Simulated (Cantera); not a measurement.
# Thermodynamics of titanium nitride, carbide and oxide coatings, feed Ti(OiPr)4 + N2

Input: 1 mol Ti(OiPr)4, 0.22 mol N2, held at 10.0 mbar.

Method: chemical equilibrium by Gibbs-energy minimisation in Cantera with the NASA 1993 tables (ideal gas, pure condensed phases). Candidate condensed phases: C, C6H6, C7H8, C8H18, H2O, Ti, TiC, TiN, TiO, TiO2, Ti2O3, Ti3O5, Ti4O7; 139 gas species. The feed counts by its element totals alone. Mutual solubility and eutectic melting of coexisting phases are not modelled. TiN, TiC: taken at fixed stoichiometry. Condensed phases not in the tables: solid solutions among these carbides, nitrides and lower oxides. Equilibrium is a limit: real reactors are often held back by kinetics, nucleation or transport.

From 902 °C to 927 °C the condensed part is C(graphite) + TiN(s) + Ti3O5(s). From 952 °C to 1002 °C the condensed part is C(graphite) + TiC(s) + TiN(s). From 1027 °C to 1152 °C the condensed part is C(graphite) + TiC(s).

| T (°C) | x H2 | x CO | x N2 | x CH4 | x H | x HCN | x H2O | x CO2 | n C(graphite) | n TiN(s) | n Ti3O5(s) | n TiC(s) |
|---|---|---|---|---|---|---|---|---|---|---|---|---|
| 902 | 0.837 | 0.154 | 0.00891 | 0.000134 | 1.12e-6 | 4.85e-6 | 4.46e-5 | 6.40e-6 | 9.43 | 0.142 | 0.286 | 0 |
| 927 | 0.827 | 0.169 | 0.00363 | 0.000108 | 1.79e-6 | 4.08e-6 | 3.63e-5 | 5.40e-6 | 9.14 | 0.317 | 0.228 | 0 |
| 952 | 0.775 | 0.221 | 0.00377 | 7.88e-5 | 2.74e-6 | 5.28e-6 | 3.37e-5 | 6.56e-6 | 7.30 | 0.304 | 0 | 0.696 |
| 977 | 0.772 | 0.221 | 0.00679 | 6.56e-5 | 4.25e-6 | 9.18e-6 | 2.57e-5 | 4.69e-6 | 7.19 | 0.194 | 0 | 0.806 |
| 1002 | 0.768 | 0.220 | 0.0119 | 5.47e-5 | 6.46e-6 | 1.56e-5 | 1.97e-5 | 3.38e-6 | 7.00 | 0.00491 | 0 | 0.995 |
| 1027 | 0.768 | 0.220 | 0.0121 | 4.64e-5 | 9.70e-6 | 1.99e-5 | 1.54e-5 | 2.49e-6 | 7.00 | 0 | 0 | 1.00 |
| 1052 | 0.768 | 0.220 | 0.0121 | 3.96e-5 | 1.43e-5 | 2.51e-5 | 1.21e-5 | 1.86e-6 | 7.00 | 0 | 0 | 1.00 |
| 1077 | 0.768 | 0.220 | 0.0121 | 3.40e-5 | 2.09e-5 | 3.14e-5 | 9.66e-6 | 1.41e-6 | 7.00 | 0 | 0 | 1.00 |
| 1102 | 0.768 | 0.220 | 0.0121 | 2.94e-5 | 3.00e-5 | 3.88e-5 | 7.76e-6 | 1.07e-6 | 7.00 | 0 | 0 | 1.00 |
| 1127 | 0.768 | 0.220 | 0.0121 | 2.55e-5 | 4.26e-5 | 4.77e-5 | 6.28e-6 | 8.27e-7 | 7.00 | 0 | 0 | 1.00 |
| 1152 | 0.768 | 0.220 | 0.0120 | 2.22e-5 | 5.98e-5 | 5.83e-5 | 5.12e-6 | 6.44e-7 | 7.00 | 0 | 0 | 1.00 |
x: gas mole fraction; n: condensed amount in mol.
